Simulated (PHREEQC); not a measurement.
Part of a PHREEQC output (ion-association model, wateq4f.dat) (species under 1e-09 mol/kgw left out):

```
Initial solution 1.

-----------------------------Solution composition------------------------------

	Elements           Molality       Moles

	C(4)              1.700e-03   1.700e-03
	K                 3.400e-03   3.400e-03
	Si                3.200e-07   3.200e-07

----------------------------Description of solution----------------------------

                                       pH  =  10.368      Charge balance
                                       pe  =   4.000
                        Activity of water  =   1.000
                 Ionic strength (mol/kgw)  =   4.468e-03
                       Mass of water (kg)  =   1.000e+00
                 Total alkalinity (eq/kg)  =   3.400e-03
                       Total CO2 (mol/kg)  =   1.700e-03
                       Temperature (°C)  =  38.00
                  Electrical balance (eq)  =   2.727e-13
 Percent error, 100*(Cat-|An|)/(Cat+|An|)  =   0.00
                               Iterations  =   8
                                  Total H  = 1.110137e+02
                                  Total O  = 5.551195e+01

----------------------------Distribution of species----------------------------

                                               Log       Log       Log    mole V
   Species          Molality    Activity  Molality  Activity     Gamma  cm³/mol

   OH-             6.315e-04   5.861e-04    -3.200    -3.232    -0.032     (0)
   H2O             5.551e+01   9.999e-01     1.744    -0.000     0.000     18.14
C(4)          1.700e-03
   CO3-2           1.068e-03   8.016e-04    -2.971    -3.096    -0.125     (0)
   HCO3-           6.317e-04   5.879e-04    -3.200    -3.231    -0.031     (0)
   CO2             5.044e-08   5.050e-08    -7.297    -7.297     0.000     (0)
K             3.400e-03
   K+              3.400e-03   3.156e-03    -2.469    -2.501    -0.032     (0)
Si            3.200e-07
   H3SiO4-         2.707e-07   2.514e-07    -6.568    -6.600    -0.032     (0)
   H4SiO4          4.814e-08   4.819e-08    -7.317    -7.317     0.000     (0)
   H2SiO4-2        1.164e-09   8.738e-10    -8.934    -9.059    -0.125     (0)

------------------------------Saturation indices-------------------------------

  Phase               SI** log IAP   log K(311 K,   1 atm)

  Chalcedony       -3.91     -7.32   -3.41  SiO2
  CO2(g)           -5.69     -7.30   -1.61  CO2
  Cristobalite     -3.90     -7.32   -3.42  SiO2
  H2(g)           -28.74    -31.94   -3.20  H2
  H2O(g)           -1.19     -0.00    1.19  H2O
  O2(g)           -21.51    -24.48   -2.97  O2
  Quartz           -3.52     -7.32   -3.80  SiO2
  Silicagel        -4.43     -7.32   -2.88  SiO2
  SiO2(a)          -4.71     -7.32   -2.61  SiO2

**For a gas, SI = log10(fugacity). Fugacity = pressure * phi / 1 atm.
  For ideal gases, phi = 1.
```

**Question.** What share of the C does its main species hold, and what mean charge does dissolved C carry?

**Answer.** CO3-2 holds 63 % of the C; over all its species the charge per C is -1.63.

This is a speciation only: nothing precipitates in the calculation. Complexes and solids missing from the database can't appear. At this temperature some constants are extrapolated from 25 °C, and those without enthalpy data are left unchanged. Rows of some solids may be left out of the saturation table. The pe isn't typed and stays at its default of 4, so the indices of metals, sulfur and redox gases mean little. Solids whose constants lack an enthalpy keep their 25 °C log K in the table.
